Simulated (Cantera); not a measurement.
A freely propagating, adiabatic, planar premixed flame of C₂H₆ : O₂ : N₂ = 1 : 4.73 : 13.2 (molar parts), unburnt at 598 K and 3.90 bar; mixture-averaged transport, grid criteria slope 0.08 and curve 0.16, no radiation.

Cantera simulation using GRI-Mech 3.0 (53 species, 325 reactions); the numbers are that mechanism's predictions, not measurements. Burning velocities carry a grid error of a few per cent, more on coarse grids.

x: mole fraction of selected species; z is measured from the peak of heat release.

```tsv
z (mm)	T (K)	u (m/s)	x C₂H₆	x O₂	x C₂H	x CO	x H₂	x C₂H₄
-0.242	598	1.19	0.0528	0.250	<1e-8	8.73e-6	0.000739	7.13e-7
-0.162	600	1.19	0.0527	0.249	<1e-8	6.73e-5	0.00176	7.04e-6
-0.121	608	1.21	0.0525	0.248	<1e-8	?	?	?
-0.0808	660	1.32	0.0512	0.242	<1e-8	0.00202	0.00532	0.000369
-0.0404	997	2.04	0.0380	0.208	<1e-8	0.0147	0.00919	0.00360
-0.0202	1401	2.92	0.0170	0.165	1.77e-8	0.0325	0.0112	0.00618
0	1805	3.81	0.00128	0.118	1.04e-6	0.0512	0.0108	0.00289
0.0202	1990	4.21	5.72e-6	0.0906	7.37e-7	0.0493	0.00745	0.000172
0.0404	2067	4.35	<1e-8	0.0799	4.43e-8	0.0386	0.00564	3.83e-6
0.0808	2165	4.52	<1e-8	0.0722	<1e-8	0.0250	0.00472	<1e-8
0.162	2274	4.71	<1e-8	0.0673	<1e-8	?	?	<1e-8
0.323	2360	4.86	<1e-8	0.0645	<1e-8	0.00912	0.00221	<1e-8
0.646	2404	4.94	<1e-8	0.0632	<1e-8	0.00588	0.00146	<1e-8
```

Problem. Complete the blanks.

Solution. 
- -0.121, x CO: 0.000302
- -0.121, x H₂: 0.00298
- -0.121, x C₂H₄: 3.94e-5
- 0.162, x CO: 0.0151
- 0.162, x H₂: 0.00358
